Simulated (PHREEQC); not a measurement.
Part of a PHREEQC output (ion-association model, phreeqc.dat) (species under 1e-09 mol/kgw left out):

```
Initial solution 1.

-----------------------------Solution composition------------------------------

	Elements           Molality       Moles

	F                 4.919e-02   4.919e-02
	N(-3)             9.400e-05   9.400e-05
	P                 5.600e-03   5.600e-03

----------------------------Description of solution----------------------------

                                       pH  =   2.140      Charge balance
                                       pe  =   4.000
    Specific Conductance (µS/cm,  25°C)  = 2898
                        Density (g/cm³)  =   0.99780
                               Volume (L)  =   1.00375
                        Activity of water  =   0.999
                 Ionic strength (mol/kgw)  =   7.964e-03
                       Mass of water (kg)  =   1.000e+00
                 Total alkalinity (eq/kg)  =  -5.469e-02
                       Temperature (°C)  =  25.00
                  Electrical balance (eq)  =   5.551e-11
 Percent error, 100*(Cat-|An|)/(Cat+|An|)  =   0.00
                               Iterations  =   8
                                  Total H  = 1.110787e+02
                                  Total O  = 5.552862e+01

----------------------------Distribution of species----------------------------

                                               Log       Log       Log    mole V
   Species          Molality    Activity  Molality  Activity     Gamma  cm³/mol

   H+              7.870e-03   7.244e-03    -2.104    -2.140    -0.036      0.00
   H2O             5.551e+01   9.989e-01     1.744    -0.000     0.000     18.07
F             4.919e-02
   HF              4.333e-02   4.341e-02    -1.363    -1.362     0.001     12.50
   F-              4.394e-03   3.996e-03    -2.357    -2.398    -0.041     -1.26
   HF2-            7.308e-04   6.656e-04    -3.136    -3.177    -0.041     22.12
N(-3)         9.400e-05
   NH4+            9.400e-05   8.525e-05    -4.027    -4.069    -0.042     18.01
P             5.600e-03
   H2PO4-          2.839e-03   2.593e-03    -2.547    -2.586    -0.039     33.27
   H3PO4           2.761e-03   2.766e-03    -2.559    -2.558     0.001     47.41
   HPO4-2          3.204e-08   2.223e-08    -7.494    -7.653    -0.159      6.93

------------------------------Saturation indices-------------------------------

  Phase               SI** log IAP   log K(298 K,   1 atm)

  H2(g)           -12.33    -15.43   -3.10  H2
  H2O(g)           -1.50     -0.00    1.50  H2O
  NH3(g)          -12.97    -11.17    1.80  NH3
  O2(g)           -58.63    -61.52   -2.89  O2

**For a gas, SI = log10(fugacity). Fugacity = pressure * phi / 1 atm.
  For ideal gases, phi = 1.
```

Task: What share of the F does its main species hold, and what mean charge does dissolved F carry?

Result: HF holds 88 % of the F; over all its species the charge per F is -0.10.

This is a speciation only: nothing precipitates in the calculation. Rows of some solids may be left out of the saturation table. The pe isn't typed and stays at its default of 4, so the indices of metals, sulfur and redox gases mean little. The printed conductance leaves out ions that have no diffusion coefficient in the database.
